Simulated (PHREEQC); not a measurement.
0.025 g of hydrous ferric oxide (600 m²/g; 0.2 weak and 0.005 strong sites per Fe, Dzombak-Morel constants, diffuse double layer) in 1 kg of water with 0.005 mol/kgw of an inert sodium salt and 1.6e-05 mol CdCl2, at 25 °C; the pH is set by adding NaOH or the inert anion's acid. Oxygen alone is held at its pressure in air (log pO2 = -0.68). The system is closed to CO2. Nothing may precipitate in this run.

The series has 13 steps of pH, from 4 to 12.

Computed with PHREEQC (ion-association model, wateq4f.dat).

Near which pH is half of the Cd sorbed, and on which side is more sorbed?

Near pH 7.9, with more sorbed at higher pH.

At which pH does the surface charge pass through zero?

Near pH 8.7.

Species that the database lacks are ignored.
